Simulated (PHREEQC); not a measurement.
2.7 g of hydrous ferric oxide (600 m²/g; 0.2 weak and 0.005 strong sites per Fe, Dzombak-Morel constants, diffuse double layer) in 1 kg of water with 0.3 mol/kgw of an inert sodium salt and 0.047 mmol/kgw BaCl2 and 0.49 mmol/kgw Ag2SO4, at 25 °C; the pH is set by adding NaOH or the inert anion's acid. Oxygen is held at 0.21 atm. The system is closed to CO2. No solid was allowed to form.

Base run: PHREEQC, ion-association model, wateq4f.dat. Each further column changes one thing. The table gives S sorbed (%).

```json
[
 {"pH": "3", "base": "96.5", "no electrostatic term (-no_edl)": "0.3", "background salt from 0.3 to 0.03 mol/kgw": "100.0", "oxide from 2.7 to 14 g/kgw": "99.6", "0.02 mol/kgw CdCl2 added": "94.9"},
 {"pH": "3.75", "base": "96.3", "no electrostatic term (-no_edl)": "0.3", "background salt from 0.3 to 0.03 mol/kgw": "100.0", "oxide from 2.7 to 14 g/kgw": "99.6", "0.02 mol/kgw CdCl2 added": "94.7"},
 {"pH": "4.12", "base": "95.9", "no electrostatic term (-no_edl)": "0.3", "background salt from 0.3 to 0.03 mol/kgw": "[?]", "oxide from 2.7 to 14 g/kgw": "99.5", "0.02 mol/kgw CdCl2 added": "94.1"},
 {"pH": "4.88", "base": "92.7", "no electrostatic term (-no_edl)": "0.3", "background salt from 0.3 to 0.03 mol/kgw": "[?]", "oxide from 2.7 to 14 g/kgw": "99.1", "0.02 mol/kgw CdCl2 added": "90.4"},
 {"pH": "5.25", "base": "88.2", "no electrostatic term (-no_edl)": "0.3", "background salt from 0.3 to 0.03 mol/kgw": "99.4", "oxide from 2.7 to 14 g/kgw": "[?]", "0.02 mol/kgw CdCl2 added": "85.4"},
 {"pH": "6", "base": "64.4", "no electrostatic term (-no_edl)": "0.4", "background salt from 0.3 to 0.03 mol/kgw": "94.1", "oxide from 2.7 to 14 g/kgw": "93.2", "0.02 mol/kgw CdCl2 added": "63.0"},
 {"pH": "6.75", "base": "24.8", "no electrostatic term (-no_edl)": "0.4", "background salt from 0.3 to 0.03 mol/kgw": "60.7", "oxide from 2.7 to 14 g/kgw": "[?]", "0.02 mol/kgw CdCl2 added": "48.6"},
 {"pH": "7.12", "base": "10.8", "no electrostatic term (-no_edl)": "0.5", "background salt from 0.3 to 0.03 mol/kgw": "33.8", "oxide from 2.7 to 14 g/kgw": "40.3", "0.02 mol/kgw CdCl2 added": "46.1"},
 {"pH": "7.88", "base": "1.1", "no electrostatic term (-no_edl)": "0.5", "background salt from 0.3 to 0.03 mol/kgw": "3.3", "oxide from 2.7 to 14 g/kgw": "5.9", "0.02 mol/kgw CdCl2 added": "26.6"},
 {"pH": "8.25", "base": "0.3", "no electrostatic term (-no_edl)": "0.5", "background salt from 0.3 to 0.03 mol/kgw": "0.8", "oxide from 2.7 to 14 g/kgw": "1.8", "0.02 mol/kgw CdCl2 added": "[?]"},
 {"pH": "9", "base": "0.0", "no electrostatic term (-no_edl)": "0.3", "background salt from 0.3 to 0.03 mol/kgw": "0.0", "oxide from 2.7 to 14 g/kgw": "0.1", "0.02 mol/kgw CdCl2 added": "3.6"}
]
```

Problem. Fill in the missing entries.

Solution. 
- 4.12, background salt from 0.3 to 0.03 mol/kgw: 99.9
- 4.88, background salt from 0.3 to 0.03 mol/kgw: 99.8
- 5.25, oxide from 2.7 to 14 g/kgw: 98.5
- 6.75, oxide from 2.7 to 14 g/kgw: 66.1
- 8.25, 0.02 mol/kgw CdCl2 added: 15.6

In at least one series the solution becomes supersaturated in solids that the run did not let form, among them Barite, Cerargyrite. The oxide is taken as insoluble; below pH 4 it would dissolve.
